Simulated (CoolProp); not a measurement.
R1123 at 293.15 K and 3.53 MPa is throttled through a valve to 0.205 MPa with no heat exchange. Each further row changes one setting.

Computed with CoolProp (reference Helmholtz-energy equation of state, Akasaka 2020).

```tsv
case	temperature change (K)	final phase	final density (kg/m³)
as stated	[?]	two-phase, vapour fraction 0.441	[?]
outlet pressure 0.0615 MPa	[?]	[?]	[?]
outlet pressure 0.267 MPa	-60.3	[?]	[?]
```

Q: What belongs in the gaps?

A: 
- as stated, temperature change (K): -66.5
- as stated, final density (kg/m³): 21.3
- outlet pressure 0.0615 MPa, temperature change (K): -90.4
- outlet pressure 0.0615 MPa, final phase: two-phase, vapour fraction 0.540
- outlet pressure 0.0615 MPa, final density (kg/m³): 5.68
- outlet pressure 0.267 MPa, final phase: two-phase, vapour fraction 0.412
- outlet pressure 0.267 MPa, final density (kg/m³): 29.2
